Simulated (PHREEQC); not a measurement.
Part of a PHREEQC output (ion-association model, phreeqc.dat) (species under 1e-09 mol/kgw left out):

```
Initial solution 1.

-----------------------------Solution composition------------------------------

	Elements           Molality       Moles

	B                 3.400e-04   3.400e-04
	Cl                1.160e-01   1.160e-01
	Cu(2)             5.800e-02   5.800e-02
	S(6)              4.200e-02   4.200e-02

----------------------------Description of solution----------------------------

                                       pH  =   1.341      Charge balance
                                       pe  =   4.000
    Specific Conductance (µS/cm,  50°C)  = 43197
                        Density (g/cm³)  =   0.99758
                               Volume (L)  =   1.01439
                        Activity of water  =   0.996
                 Ionic strength (mol/kgw)  =   1.967e-01
                       Mass of water (kg)  =   1.000e+00
                 Total alkalinity (eq/kg)  =  -8.400e-02
                       Temperature (°C)  =  50.00
                  Electrical balance (eq)  =   7.344e-11
 Percent error, 100*(Cat-|An|)/(Cat+|An|)  =   0.00
                               Iterations  =   8
                                  Total H  = 1.110975e+02
                                  Total O  = 5.567524e+01

----------------------------Distribution of species----------------------------

                                               Log       Log       Log    mole V
   Species          Molality    Activity  Molality  Activity     Gamma  cm³/mol

   H+              5.760e-02   4.556e-02    -1.240    -1.341    -0.102      0.00
   H2O             5.551e+01   9.957e-01     1.744    -0.002     0.000     18.23
B             3.400e-04
   H3BO3           3.400e-04   3.558e-04    -3.469    -3.449     0.020     40.67
Cl            1.160e-01
   Cl-             1.044e-01   7.374e-02    -0.981    -1.132    -0.151     18.70
   CuCl+           1.083e-02   7.686e-03    -1.965    -2.114    -0.149     -3.47
   CuCl2           3.733e-04   3.906e-04    -3.428    -3.408     0.020     52.33
   CuCl3-          2.168e-07   1.538e-07    -6.664    -6.813    -0.149     (0)
Cu(2)         5.800e-02
   Cu+2            3.986e-02   1.252e-02    -1.400    -1.903    -0.503    -26.06
   CuCl+           1.083e-02   7.686e-03    -1.965    -2.114    -0.149     -3.47
   CuSO4           6.937e-03   7.258e-03    -2.159    -2.139     0.020     15.38
   CuCl2           3.733e-04   3.906e-04    -3.428    -3.408     0.020     52.33
   CuCl3-          2.168e-07   1.538e-07    -6.664    -6.813    -0.149     (0)
   CuOH+           3.856e-09   2.735e-09    -8.414    -8.563    -0.149     (0)
S(6)          4.200e-02
   HSO4-           2.640e-02   1.945e-02    -1.578    -1.711    -0.133     41.73
   SO4-2           8.665e-03   2.422e-03    -2.062    -2.616    -0.554     18.03
   CuSO4           6.937e-03   7.258e-03    -2.159    -2.139     0.020     15.38

------------------------------Saturation indices-------------------------------

  Phase               SI** log IAP   log K(323 K,   1 atm)

  H2(g)           -10.80    -13.93   -3.14  H2
  H2O(g)           -0.92     -0.00    0.92  H2O
  O2(g)           -54.04    -57.07   -3.03  O2

**For a gas, SI = log10(fugacity). Fugacity = pressure * phi / 1 atm.
  For ideal gases, phi = 1.
```

Task: What share of the Cu does its main species hold, and what mean charge does dissolved Cu carry?

Result: Cu+2 holds 69 % of the Cu; over all its species the charge per Cu is 1.56.

Precipitation was switched off in this run. At this temperature some constants are extrapolated from 25 °C, and those without enthalpy data are left unchanged. Rows of some solids may be left out of the saturation table. The pe isn't typed and stays at its default of 4, so the indices of metals, sulfur and redox gases mean little. The printed conductance leaves out ions that have no diffusion coefficient in the database. Solids whose constants lack an enthalpy keep their 25 °C log K in the table.
